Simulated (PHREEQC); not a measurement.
PHREEQC input (ion-association model, wateq4f.dat):

```
SOLUTION_MASTER_SPECIES
  Tma  Tma+  0  Tma  74.145  # tetramethylammonium, taken as a free cation
SOLUTION_SPECIES
  Tma+ = Tma+
    -log_k 0
    -gamma 4.0 0
SOLUTION 1
  temp 25
  units mol/kgw
  pH 7 charge
  S(6) 0.18
  Cu(2) 0.18
  B 0.014
  Tma 0.14
END
```

Output (species under 1e-10 mol/kgw left out):

```
Initial solution 1.

-----------------------------Solution composition------------------------------

	Elements           Molality       Moles

	B                 1.400e-02   1.400e-02
	Cu(2)             1.800e-01   1.800e-01
	S(6)              1.800e-01   1.800e-01
	Tma               1.400e-01   1.400e-01

----------------------------Description of solution----------------------------

                                       pH  =   6.694      Charge balance
                                       pe  =   4.000
                        Activity of water  =   0.993
                 Ionic strength (mol/kgw)  =   5.538e-01
                       Mass of water (kg)  =   1.000e+00
                 Total alkalinity (eq/kg)  =   1.400e-01
                       Temperature (°C)  =  25.00
                  Electrical balance (eq)  =   6.532e-12
 Percent error, 100*(Cat-|An|)/(Cat+|An|)  =   0.00
                               Iterations  =   9
                                  Total H  = 1.111943e+02
                                  Total O  = 5.640814e+01

----------------------------Distribution of species----------------------------

                                               Log       Log       Log    mole V
   Species          Molality    Activity  Molality  Activity     Gamma  cm³/mol

   H+              2.659e-07   2.023e-07    -6.575    -6.694    -0.119      0.00
   OH-             7.867e-08   4.912e-08    -7.104    -7.309    -0.205     (0)
   H2O             5.551e+01   9.928e-01     1.744    -0.003     0.000     18.07
B             1.400e-02
   H3BO3           1.392e-02   1.582e-02    -1.856    -1.801     0.055     (0)
   H2BO3-          7.737e-05   4.498e-05    -4.111    -4.347    -0.236     (0)
Cu(2)         1.800e-01
   Cu2(OH)2+2      6.787e-02   1.996e-02    -1.168    -1.700    -0.532     (0)
   CuSO4           2.405e-02   2.732e-02    -1.619    -1.564     0.055     (0)
   Cu+2            1.796e-02   4.353e-03    -1.746    -2.361    -0.615     (0)
   Cu(OH)2         1.927e-03   2.190e-03    -2.715    -2.660     0.055     (0)
   CuOH+           3.322e-04   2.136e-04    -3.479    -3.670    -0.192     (0)
   Cu(OH)3-        8.791e-10   6.474e-10    -9.056    -9.189    -0.133     (0)
S(6)          1.800e-01
   SO4-2           1.560e-01   3.074e-02    -0.807    -1.512    -0.705     (0)
   CuSO4           2.405e-02   2.732e-02    -1.619    -1.564     0.055     (0)
   HSO4-           9.168e-07   6.047e-07    -6.038    -6.218    -0.181     (0)
Tma           1.400e-01
   Tma+            1.400e-01   9.000e-02    -0.854    -1.046    -0.192     (0)

------------------------------Saturation indices-------------------------------

  Phase               SI** log IAP   log K(298 K,   1 atm)

  Antlerite         9.88     18.17    8.29  Cu3(OH)4SO4
  Brochantite      13.85     29.19   15.34  Cu4(OH)6SO4
  Chalcanthite     -1.25     -3.89   -2.64  CuSO4:5H2O
  Cu(OH)2           2.38     11.02    8.64  Cu(OH)2
  CuOCuSO4         -4.38      7.15   11.53  CuO:CuSO4
  CuSO4            -6.88     -3.87    3.01  CuSO4
  H2(g)           -21.39    -24.54   -3.15  H2
  H2O(g)           -1.51     -0.00    1.51  H2O
  Langite          12.39     29.18   16.79  Cu4(OH)6SO4:H2O
  O2(g)           -40.42    -43.31   -2.89  O2
  Tenorite          3.40     11.02    7.62  CuO

**For a gas, SI = log10(fugacity). Fugacity = pressure * phi / 1 atm.
  For ideal gases, phi = 1.
```

Precipitation was switched off in this run. Saturation is exceeded, for instance for Brochantite, Antlerite; the values hold only as long as no solid forms. (CH3)4N+ isn't in the database: it is added as a free cation with an ion size of 4 Å. Rows of some solids may be left out of the saturation table. The pe isn't typed and stays at its default of 4, so the indices of metals, sulfur and redox gases mean little.
